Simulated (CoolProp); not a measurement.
The fluid at 298.15 K and 0.027 MPa is throttled through a valve to 0.008 MPa with no heat exchange. The same conditions are run with several fluids, on thermodynamics alone (safety and materials aside).

Computed with CoolProp (reference Helmholtz-energy equation of state of each fluid (isobutene: Lemmon 2005; R1234ze(Z): Akasaka 2019; R134a: Tillner-Roth 1994; R143a: Lemmon and Jacobsen 2000; R13: Platzer 1990)). The equations of Platzer and Polt are older, rougher fits.

```json
[
 {"fluid": "isobutene", "temperature change (K)": "-0.5", "final density (kg/m³)": "0.182"},
 {"fluid": "R1234ze(Z)", "temperature change (K)": "-0.7", "final density (kg/m³)": "0.370"},
 {"fluid": "R134a", "temperature change (K)": "-0.4", "final density (kg/m³)": "0.330"},
 {"fluid": "R143a", "temperature change (K)": "-0.4", "final density (kg/m³)": "0.272"},
 {"fluid": "R13", "temperature change (K)": "-0.2", "final density (kg/m³)": "0.338"}
]
```
